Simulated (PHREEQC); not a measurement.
LiOH is added in steps, without added water, to 1 kg of water holding 0.0052 mol NH4HF2, 0.00011 mol H2SiF6, 4.8e-05 mol H3AsO4 and 0.0034 mol H2SO4, at 20 °C. Oxygen is held at 0.21 atm. The system is closed to CO2. No solid was allowed to form.

Base run: PHREEQC, ion-association model, wateq4f.dat. Each further column changes one thing. The table gives pH.

```
LiOH added (mol)   base  H2SiF6 replaced by (NH4)2SiF6 at the same molality  NH4HF2 replaced by HBF4 at the same molality  NH4HF2 replaced by NH4HCO3 at the same molality  solids may form
----------------  -----  --------------------------------------------------  --------------------------------------------  -----------------------------------------------  ---------------
0                  2.51                                                2.52                                          2.03                                             2.84             2.51
0.0022             2.69                                                2.71                                          2.12                                             4.16             2.69
0.0044             2.91                                                2.94                                          2.23                                             6.16             2.91
0.0077             3.31                                                3.34                                          2.46                                             8.07             3.31
0.0099             3.69                                                3.74                                          2.68                                             9.21             3.69
0.0121             4.57                                                4.72                                          2.99                                             9.69             4.57
0.0143             9.09                                                9.14                                          3.35                                            10.11             9.09
0.0176            10.34                                               10.36                                          3.81                                            10.88            10.34
0.0198            11.35                                               11.35                                          4.07                                            11.41            11.35
0.022             11.69                                               11.70                                          4.31                                            11.71            11.69
```

In at least one series the solution becomes supersaturated in solids that the run did not let form, among them Quartz. SiF6-2 is the database's only silicon fluoride. Real BF4- forms and hydrolyses slowly; the run takes it at equilibrium. Solids allowed in the column 'solids may form': Quartz.
